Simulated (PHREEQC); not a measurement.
Part of a PHREEQC output (ion-association model, wateq4f.dat) (species under 1e-09 mol/kgw left out):

```
Initial solution 1.

-----------------------------Solution composition------------------------------

	Elements           Molality       Moles

	Cl                5.400e-03   5.400e-03
	Cu(2)             2.700e-03   2.700e-03
	Fe(2)             2.000e-03   2.000e-03
	S(6)              2.000e-03   2.000e-03

----------------------------Description of solution----------------------------

                                       pH  =   5.123      Charge balance
                                       pe  =   4.000
                        Activity of water  =   1.000
                 Ionic strength (mol/kgw)  =   1.409e-02
                       Mass of water (kg)  =   1.000e+00
                 Total alkalinity (eq/kg)  =   2.698e-17
                       Temperature (°C)  =  25.00
                  Electrical balance (eq)  =   5.117e-17
 Percent error, 100*(Cat-|An|)/(Cat+|An|)  =   0.00
                               Iterations  =  10
                                  Total H  = 1.110125e+02
                                  Total O  = 5.551423e+01

----------------------------Distribution of species----------------------------

                                               Log       Log       Log    mole V
   Species          Molality    Activity  Molality  Activity     Gamma  cm³/mol

   H+              8.346e-06   7.528e-06    -5.079    -5.123    -0.045      0.00
   OH-             1.503e-09   1.330e-09    -8.823    -8.876    -0.053     (0)
   H2O             5.551e+01   9.998e-01     1.744    -0.000     0.000     18.07
Cl            5.400e-03
   Cl-             5.370e-03   4.752e-03    -2.270    -2.323    -0.053     (0)
   CuCl+           2.183e-05   1.935e-05    -4.661    -4.713    -0.052     (0)
   FeCl+           8.439e-06   7.510e-06    -5.074    -5.124    -0.051     (0)
   CuCl2           4.923e-08   4.939e-08    -7.308    -7.306     0.001     (0)
Cu(2)         2.700e-03
   Cu+2            2.378e-03   1.513e-03    -2.624    -2.820    -0.196     (0)
   CuSO4           2.921e-04   2.930e-04    -3.534    -3.533     0.001     (0)
   CuCl+           2.183e-05   1.935e-05    -4.661    -4.713    -0.052     (0)
   Cu2(OH)2+2      2.852e-06   1.767e-06    -5.545    -5.753    -0.208     (0)
   CuOH+           2.267e-06   2.010e-06    -5.645    -5.697    -0.052     (0)
   Cu(OH)2         5.559e-07   5.577e-07    -6.255    -6.254     0.001     (0)
   CuCl2           4.923e-08   4.939e-08    -7.308    -7.306     0.001     (0)
Fe(2)         2.000e-03
   Fe+2            1.799e-03   1.145e-03    -2.745    -2.941    -0.196     (0)
   FeSO4           1.925e-04   1.931e-04    -3.716    -3.714     0.001     (0)
   FeCl+           8.439e-06   7.510e-06    -5.074    -5.124    -0.051     (0)
   FeOH+           5.404e-08   4.809e-08    -7.267    -7.318    -0.051     (0)
   FeHSO4+         1.077e-08   9.556e-09    -7.968    -8.020    -0.052     (0)
S(6)          2.000e-03
   SO4-2           1.515e-03   9.486e-04    -2.820    -3.023    -0.203     (0)
   CuSO4           2.921e-04   2.930e-04    -3.534    -3.533     0.001     (0)
   FeSO4           1.925e-04   1.931e-04    -3.716    -3.714     0.001     (0)
   HSO4-           7.816e-07   6.942e-07    -6.107    -6.159    -0.052     (0)
   FeHSO4+         1.077e-08   9.556e-09    -7.968    -8.020    -0.052     (0)

------------------------------Saturation indices-------------------------------

  Phase               SI** log IAP   log K(298 K,   1 atm)

  Antlerite         0.72      9.01    8.29  Cu3(OH)4SO4
  Atacamite         0.07      7.41    7.34  Cu2(OH)3Cl
  Brochantite       1.10     16.44   15.34  Cu4(OH)6SO4
  Chalcanthite     -3.20     -5.84   -2.64  CuSO4:5H2O
  Cu(OH)2          -1.21      7.43    8.64  Cu(OH)2
  CuOCuSO4         -9.95      1.58   11.53  CuO:CuSO4
  CuSO4            -8.85     -5.84    3.01  CuSO4
  H2(g)           -18.25    -21.40   -3.15  H2
  H2O(g)           -1.51     -0.00    1.51  H2O
  Langite          -0.35     16.44   16.79  Cu4(OH)6SO4:H2O
  Melanothallite  -11.20     -7.47    3.73  CuCl2
  Melanterite      -3.76     -5.96   -2.21  FeSO4:7H2O
  O2(g)           -46.69    -49.59   -2.89  O2
  Tenorite         -0.19      7.43    7.62  CuO

**For a gas, SI = log10(fugacity). Fugacity = pressure * phi / 1 atm.
  For ideal gases, phi = 1.
```

Task: What share of the S does its main species hold, and what mean charge does dissolved S carry?

Result: SO4-2 holds 76 % of the S; over all its species the charge per S is -1.52.

No solid was allowed to form. The solution is supersaturated, for example in Brochantite, Antlerite, so a real one may precipitate; this is no full list. Species that the database lacks are ignored. Rows of some solids may be left out of the saturation table. The pe isn't typed and stays at its default of 4, so the indices of metals, sulfur and redox gases mean little.
